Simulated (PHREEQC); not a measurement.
Consider water at 20 °C with 2.9 mol/kgw MgCl2 and 0.033 mol/kgw H3BO3. Closed to the air; pH follows from the charge balance.

All values are PHREEQC results (Pitzer model, pitzer.dat), not measurements.

```
quantity                      before    after
---------------------------  -------  -------
B(OH)4- (mol/kgw)            4.06e-6  3.63e-6
SI of Boric_acid,s (B(OH)3)    -0.99    -0.95
```

Task: What was changed between the two runs?
A) MgCl2 from 2.9 to 3.19 mol/kgw
B) diluted 10-fold with water
C) MgCl2 replaced by CaCl2 at the same molality

Result: A, MgCl2 from 2.9 to 3.19 mol/kgw

Precipitation was switched off in this run. In brines, pH and single-ion activities rest on the MacInnes convention.
